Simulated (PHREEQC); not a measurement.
A made-up water analysis in mg/kgw, 70 °C, pH 6.51, pe 10.5:

```tsv
constituent	mg/kgw
Na	13400
K	876
Ca	440
Mg	60.5
Cl	22300
S(6) as SO4	932
Alkalinity as HCO3	478
N(5) as NO3	13.9
```

Cl is adjusted to close the charge balance.
Valence states are taken as typed.

Model: ion-association model, wateq4f.dat, run in PHREEQC.

Problem. Give the saturation index SI = log(IAP/K) of Brucite (Mg(OH)2), Magnesite (MgCO3), before anything precipitates. Which could form?

Solution. Brucite -4.49; Magnesite -0.62. All of them are undersaturated. (pH 6.51.)

Constants without temperature data keep their 25 °C values here.
